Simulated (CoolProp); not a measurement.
A single-stage vapour-compression cycle with R1123: evaporating at 263.15 K (dew point), condensing at 311.15 K (bubble point), superheat 8 K, subcooling 2 K, compressor efficiency 0.7, no pressure losses. Each further row changes one setting.

The numbers come from the reference Helmholtz-energy equation of state, Akasaka 2020 in CoolProp.

| case | cooling COP | pressure ratio | discharge temperature (K) | refrigerating effect (kJ/kg) | volumetric capacity (kJ/m³) |
|---|---|---|---|---|---|
| as stated | 2.62 | 3.61 | 342.3 | 117 | 3940 |
| evaporating temperature 268.15 K | ___ | 3.09 | 339.5 | 119 | 4690 |
| condensing temperature 306.15 K | 3.10 | 3.22 | 335.4 | 126 | 4240 |
| subcooling 7 K | 2.83 | 3.61 | 342.3 | 126 | 4250 |
| superheat 18 K | 2.65 | 3.61 | 352.7 | 126 | 4020 |
| compressor efficiency 0.6 | ___ | 3.61 | ___ | 117 | 3940 |

Question: What belongs in the gaps?

Answer: 
- evaporating temperature 268.15 K, cooling COP: 3.06
- compressor efficiency 0.6, cooling COP: 2.24
- compressor efficiency 0.6, discharge temperature (K): 348.6
